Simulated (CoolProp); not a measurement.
A single-stage vapour-compression cycle with the fluid: evaporating at 207.15 K (dew point), condensing at 246.15 K (bubble point), superheat 10 K, subcooling 8 K, compressor efficiency 0.8, no pressure losses. The same conditions are run with several fluids, on thermodynamics alone (safety and materials aside).

Computed with CoolProp (reference Helmholtz-energy equation of state of each fluid (hydrogen chloride: Thol 2018; R22: Kamei 1995; R1234yf: Lemmon 2022; R1123: Akasaka 2020; hydrogen sulfide: Lemmon 2006; R152A: Outcalt 1996)).

```tsv
fluid	cooling COP	pressure ratio	discharge temperature (K)	refrigerating effect (kJ/kg)	volumetric capacity (kJ/m³)
hydrogen chloride	(withheld)	(withheld)	356.4	378	2140
R22	3.73	7.06	316.4	221	281
R1234yf	3.85	7.78	275.5	170	157
R1123	(withheld)	5.70	290.7	196	718
hydrogen sulfide	(withheld)	5.66	360.1	(withheld)	(withheld)
R152A	3.77	8.77	(withheld)	324	(withheld)
```

Problem. Fill in the missing entries.

Solution. 
- hydrogen chloride, cooling COP: 3.46
- hydrogen chloride, pressure ratio: 4.45
- R1123, cooling COP: 3.75
- hydrogen sulfide, cooling COP: 3.56
- hydrogen sulfide, refrigerating effect (kJ/kg): 501
- hydrogen sulfide, volumetric capacity (kJ/m³): 723
- R152A, discharge temperature (K): 310.0
- R152A, volumetric capacity (kJ/m³): 121
